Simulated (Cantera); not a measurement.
Source: NASA polynomial tables (part measured, part estimated), evaluated in Cantera. Values are per mole of reaction as written; species without (g) are pure solids or liquids, kept so even where they would boil at 1 bar.

NH3(g) + HgO → Hg + 3 H(g) + NO(g)

| T (K) | ΔH° (kJ) | ΔS° (J/K) | ΔG° (kJ) | log10 K |
|---|---|---|---|---|
| 300 | 882.1 | 368.1 | 771.6 | -134.35 |
| 500 | [?] | [?] | [?] | [?] |
| 525 | 889.3 | 386.6 | 686.4 | -68.29 |
| 550 | [?] | [?] | [?] | [?] |
| 575 | 890.5 | 388.7 | 667.0 | -60.59 |
| 600 | [?] | [?] | [?] | [?] |
| 625 | 891.6 | 390.5 | 647.5 | -54.11 |
| 650 | 892.1 | 391.3 | 637.7 | -51.25 |
| 675 | 892.5 | 392.0 | 627.9 | -48.59 |
| 700 | 893.0 | 392.6 | 618.1 | -46.12 |
| 725 | 893.4 | 393.2 | 608.3 | -43.83 |
| 750 | [?] | [?] | [?] | [?] |

Question: Some entries are withheld; supply them.

Answer: 
- 500, ΔH° (kJ): 888.7
- 500, ΔS° (J/K): 385.3
- 500, ΔG° (kJ): 696.0
- 500, log10 K: -72.71
- 550, ΔH° (kJ): 889.9
- 550, ΔS° (J/K): 387.7
- 550, ΔG° (kJ): 676.7
- 550, log10 K: -64.27
- 600, ΔH° (kJ): 891.0
- 600, ΔS° (J/K): 389.7
- 600, ΔG° (kJ): 657.3
- 600, log10 K: -57.22
- 750, ΔH° (kJ): 893.8
- 750, ΔS° (J/K): 393.7
- 750, ΔG° (kJ): 598.5
- 750, log10 K: -41.68
